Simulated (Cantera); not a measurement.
What does this Cantera script print?

```python
import numpy as np
import cantera as ct

gas_names = """
    NO NO2 N2O
""".split()
cond_names = """
    V2O5(s) V2O5(L) V(cr) V(L) VO(s) VO(L)
""".split()


# ... load() reads the species with a 1 bar reference pressure and builds the phases ...
species = {s.name: s for s in load("nasa_gas.yaml", gas_names) + load("nasa_condensed.yaml", cond_names)}
# Each term lists the table entries of one substance; the one whose range holds T is used.
reactions = {
    'V2O5 + 5 NO(g) = 2 V + 5 NO2(g)':
        [(-1, ['V2O5(s)', 'V2O5(L)']), (-5, ['NO']), (2, ['V(cr)', 'V(L)']), (5, ['NO2'])],
    'VO + N2O(g) = 2 NO(g) + V':
        [(-1, ['VO(s)', 'VO(L)']), (-1, ['N2O']), (2, ['NO']), (1, ['V(cr)', 'V(L)'])],
}


def pick(names, T):
    return next(species[n] for n in names if species[n].thermo.min_temp <= T <= species[n].thermo.max_temp)


results = []
for label, terms in reactions.items():
    print(label)
    print("     T/K   dH/kJ  dS/(J/K)   dG/kJ   log10 K")
    for T in [1375, 1425, 1475, 1525, 1575, 1625, 1675, 1725, 1775]:
        used = [(nu, pick(names, T)) for nu, names in terms]
        dH = sum(nu * s.thermo.h(T) for nu, s in used) / 1e6
        dS = sum(nu * s.thermo.s(T) for nu, s in used) / 1e3
        dG = dH - T * dS / 1e3
        logK = -dG * 1e6 / (ct.gas_constant * T * np.log(10))
        results.append((label, T, dH, dS, dG, logK, [s.name for _, s in used]))
        print(f"{T:8g} {dH:8.1f} {dS:8.1f} {dG:8.1f} {logK:8.2f}")
```

It prints:

```
V2O5 + 5 NO(g) = 2 V + 5 NO2(g)
     T/K   dH/kJ  dS/(J/K)   dG/kJ   log10 K
    1375   1163.4    -51.0   1233.5   -46.86
    1425   1162.3    -51.8   1236.1   -45.31
    1475   1161.2    -52.5   1238.7   -43.87
    1525   1160.3    -53.2   1241.4   -42.52
    1575   1159.4    -53.7   1244.0   -41.26
    1625   1158.7    -54.2   1246.7   -40.07
    1675   1158.0    -54.6   1249.4   -38.96
    1725   1157.4    -55.0   1252.2   -37.92
    1775   1156.8    -55.3   1254.9   -36.93
VO + N2O(g) = 2 NO(g) + V
     T/K   dH/kJ  dS/(J/K)   dG/kJ   log10 K
    1375    517.3    173.0    279.3   -10.61
    1425    516.2    172.3    270.7    -9.92
    1475    515.2    171.6    262.1    -9.28
    1525    514.1    170.9    253.5    -8.68
    1575    513.1    170.2    245.0    -8.13
    1625    512.0    169.5    236.5    -7.60
    1675    510.9    168.9    228.0    -7.11
    1725    509.8    168.2    219.6    -6.65
    1775    508.7    167.6    211.2    -6.22
```

Cantera with NASA thermochemical tables; ideal gases at 1 bar, condensed phases pure. VO: taken at fixed stoichiometry. Condensed species are held in their standard states even where they would react or evaporate.
